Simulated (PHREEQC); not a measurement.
Predominance of Ag at 25 °C: total Ag 4e-06 mol/kgw, in an inert sodium salt; pH is set by adding NaOH or an inert acid, and the ionic strength runs from 0.0010 to 0.14 mol/kgw over the map. No CO2 enters from the air. The second axis is pe, inside the stability field of water, with full redox equilibrium. Solids allowed: Ag2O, AgMetal. Others were left out.  Each point names the form that holds most of the Ag.

Model: ion-association model, wateq4f.dat, run in PHREEQC.

Problem. Which form predominates at each of these points? (1) pH 4, pe 11 (Eh 0.65 V); (2) pH 5, pe -3 (Eh -0.18 V); (3) pH 2, pe 16 (Eh 0.95 V); (4) pH 13, pe -7 (Eh -0.41 V).

Solution. (1) Ag+; (2) AgMetal (solid); (3) Ag+; (4) AgMetal (solid).

Phases and species missing from the database can't appear, and slow reactions may keep a real system off this map.
